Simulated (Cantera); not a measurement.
**Stirred combustor or abatement burner**

A perfectly stirred reactor is fed with 4.05 % CH₄, 3.16 % C₂H₆, 19.5 % O₂, 73.2 % N₂, equivalence ratio 0.98, at 10.0 bar; it is adiabatic with a 775 K inlet, and is followed from long to short residence time, starting on the burning branch (τ in s: 0.19, 0.07, 0.025, 0.009, 0.0032, 0.0012, 0.00042, 0.00015, 5.4e-05, 1.9e-05).

Computed with Cantera and GRI-Mech 3.0 (53 species, 325 reactions).

```json
[
 {"τ (s)": "0.19", "T (K)": "2540", "x CH₄": "6.22e-8", "x C₂H₆": "3.95e-9", "x O₂": "0.00884", "x HCN": "3.49e-8", "x CH₂CO": "1.76e-9", "x H₂O₂": "3.74e-7", "x H": "0.000603"},
 {"τ (s)": "0.070", "T (K)": "2540", "x CH₄": "1.68e-7", "x C₂H₆": "1.07e-8", "x O₂": "0.00891", "x HCN": "9.14e-8", "x CH₂CO": "4.78e-9", "x H₂O₂": "3.76e-7", "x H": "0.000606"},
 {"τ (s)": "0.025", "T (K)": "2540", "x CH₄": "4.64e-7", "x C₂H₆": "2.99e-8", "x O₂": "0.00908", "x HCN": "2.35e-7", "x CH₂CO": "1.34e-8", "x H₂O₂": "3.81e-7", "x H": "0.000613"},
 {"τ (s)": "0.0090", "T (K)": "2539", "x CH₄": "1.25e-6", "x C₂H₆": "8.23e-8", "x O₂": "0.00946", "x HCN": "5.42e-7", "x CH₂CO": "3.76e-8", "x H₂O₂": "3.91e-7", "x H": "0.000633"},
 {"τ (s)": "0.0032", "T (K)": "2535", "x CH₄": "3.29e-6", "x C₂H₆": "2.29e-7", "x O₂": "0.0102", "x HCN": "1.06e-6", "x CH₂CO": "1.08e-7", "x H₂O₂": "4.12e-7", "x H": "0.000683"},
 {"τ (s)": "0.0012", "T (K)": "2524", "x CH₄": "7.89e-6", "x C₂H₆": "6.04e-7", "x O₂": "0.0113", "x HCN": "1.69e-6", "x CH₂CO": "3.02e-7", "x H₂O₂": "4.44e-7", "x H": "0.000797"},
 {"τ (s)": "0.00042", "T (K)": "2498", "x CH₄": "1.88e-5", "x C₂H₆": "1.71e-6", "x O₂": "0.0132", "x HCN": "2.43e-6", "x CH₂CO": "9.37e-7", "x H₂O₂": "5.03e-7", "x H": "0.00107"},
 {"τ (s)": "0.00015", "T (K)": "2450", "x CH₄": "4.19e-5", "x C₂H₆": "4.70e-6", "x O₂": "0.0160", "x HCN": "3.21e-6", "x CH₂CO": "2.89e-6", "x H₂O₂": "6.08e-7", "x H": "0.00163"},
 {"τ (s)": "5.4e-5", "T (K)": "2382", "x CH₄": "9.35e-5", "x C₂H₆": "1.27e-5", "x O₂": "0.0199", "x HCN": "4.18e-6", "x CH₂CO": "8.54e-6", "x H₂O₂": "7.82e-7", "x H": "0.00257"},
 {"τ (s)": "1.9e-5", "T (K)": "2289", "x CH₄": "0.000239", "x C₂H₆": "3.63e-5", "x O₂": "0.0256", "x HCN": "5.89e-6", "x CH₂CO": "2.47e-5", "x H₂O₂": "1.07e-6", "x H": "0.00381"}
]
```
x: mole fraction; the columns are a selection and need not sum to one.
